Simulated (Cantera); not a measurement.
Cantera run, input and output.

```python
import numpy as np
import cantera as ct

gas = ct.Solution("gri30.yaml")
gas.TPX = 1200, 101325, {'C2H6': 0.0049, 'O2': 0.028, 'N2': 1}
reactor = ct.IdealGasConstPressureReactor(gas, energy="off", clone=False)
net = ct.ReactorNet([reactor])
net.rtol, net.atol = 1e-08, 1e-18
show = ['C2H6', 'O2', 'NO2', 'C2H2', 'CH2', 'HCO', 'CO2']
times = np.geomspace(9e-06, 2, 15)

steps = ct.SolutionArray(gas, extra=["t"])
rows = []
print(f"{'t/s':>10s}{'T/K':>9s}{'P/Pa':>11s}" + "".join(f"{s:>11s}" for s in show))
for t in times:
    while net.time < t:
        t_next = net.step()
        steps.append(gas.state, t=t_next)
    rows.append([np.interp(t, steps.t, y) for y in (steps.T, steps.P, *steps(*show).X.T)])
    print(f"{t:10.3e}{rows[-1][0]:9.1f}{rows[-1][1]:11.4g}" + "".join(f"{x:11.3e}" for x in rows[-1][2:]))
rate = np.gradient(steps.T, steps.t)
print("integrator steps:", len(steps.t))
if steps.T.max() > steps.T[0] + 200:
    print(f"time of steepest temperature rise: {steps.t[rate.argmax()]:.4e} s")
gas.TPX = 1200, 101325, {'C2H6': 0.0049, 'O2': 0.028, 'N2': 1}
gas.equilibrate("TP")
print(f"equilibrium (TP): T = {gas.T:.1f} K  " + "  ".join(f"{s} {gas[s].X[0]:.3e}" for s in show))
```

Result:

```
       t/s      T/K       P/Pa       C2H6         O2        NO2       C2H2        CH2        HCO        CO2
 9.000e-06   1200.0  1.013e+05  4.744e-03  2.711e-02  5.317e-30  5.069e-18  5.636e-16  1.938e-17  1.241e-15
 2.168e-05   1200.0  1.013e+05  4.744e-03  2.711e-02  9.035e-28  1.353e-16  5.025e-15  1.362e-16  2.645e-14
 5.225e-05   1200.0  1.013e+05  4.744e-03  2.711e-02  3.214e-25  4.211e-15  4.932e-14  1.261e-15  6.081e-13
 1.259e-04   1200.0  1.013e+05  4.743e-03  2.711e-02  1.272e-22  1.710e-13  4.939e-13  2.120e-14  1.466e-11
 3.033e-04   1200.0  1.013e+05  4.740e-03  2.711e-02  6.057e-20  1.045e-11  5.177e-12  7.675e-13  3.583e-10
 7.308e-04   1200.0  1.013e+05  4.703e-03  2.709e-02  1.343e-16  2.030e-09  6.095e-11  1.120e-10  1.067e-08
 1.761e-03   1200.0  1.013e+05  3.913e-03  2.674e-02  2.233e-13  1.095e-06  5.676e-09  3.279e-08  8.044e-07
 4.243e-03   1200.0  1.013e+05  9.020e-10  1.427e-02  4.924e-11  5.762e-09  1.656e-08  6.011e-08  2.389e-03
 1.022e-02   1200.0  1.013e+05  4.902e-21  1.113e-02  9.683e-10 -9.954e-22  1.713e-19  1.177e-10  8.122e-03
 2.463e-02   1200.0  1.013e+05  7.142e-23  1.060e-02  3.230e-09  1.898e-23  2.055e-20  2.175e-12  9.207e-03
 5.934e-02   1200.0  1.013e+05 -2.560e-29  1.050e-02  6.493e-09 -2.760e-27 -9.750e-21  2.997e-14  9.422e-03
 1.430e-01   1200.0  1.013e+05  3.321e-29  1.048e-02  6.727e-09 -1.673e-29 -3.046e-22  3.457e-16  9.459e-03
 3.445e-01   1200.0  1.013e+05  1.238e-28  1.048e-02  4.005e-09  1.995e-28 -4.388e-23  3.884e-18  9.465e-03
 8.301e-01   1200.0  1.013e+05  5.476e-28  1.048e-02  1.931e-09  2.089e-28 -1.478e-21  4.897e-20  9.465e-03
 2.000e+00   1200.0  1.013e+05  2.635e-29  1.048e-02  1.236e-09  6.487e-29  9.236e-23  1.073e-21  9.465e-03
integrator steps: 2320
equilibrium (TP): T = 1200.0 K  C2H6 2.868e-68  O2 1.045e-02  NO2 1.837e-07  C2H2 4.916e-51  CH2 5.417e-41  HCO 9.657e-23  CO2 9.465e-03
```

Cantera simulation using GRI-Mech 3.0 (53 species, 325 reactions); the numbers are that mechanism's predictions, not measurements.
